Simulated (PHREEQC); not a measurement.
NaHS is added in steps, without added water, to 1 kg of water holding 2.3 mmol/kgw NaAsO2, at 25 °C. The system is closed to oxygen. CO2 from the air is kept out. Solids allowed: Arsenolite, Orpiment. Others were left out.

Base run: PHREEQC, ion-association model, wateq4f.dat. Each further column changes one thing. The table gives pH.

```
NaHS added (mol)   base  NaAsO2 from 0.0023 to 0.023 mol/kgw  NaAsO2 from 0.0023 to 0.00345 mol/kgw
----------------  -----  -----------------------------------  -------------------------------------
0                 10.22                                10.68                                  10.30
0.0008625         10.67                                10.90                                  10.71
0.001725          10.87                                11.07                                  10.92
0.002587          10.99                                11.19                                  11.04
0.00345           11.08                                11.28                                  11.12
0.004313          11.14                                11.35                                  11.19
0.005175          11.18                                11.41                                  11.24
0.006038          11.22                                11.46                                  11.28
0.0069            11.25                                11.50                                  11.31
```

The polysulfide entries of wateq4f.dat were taken out for this run.
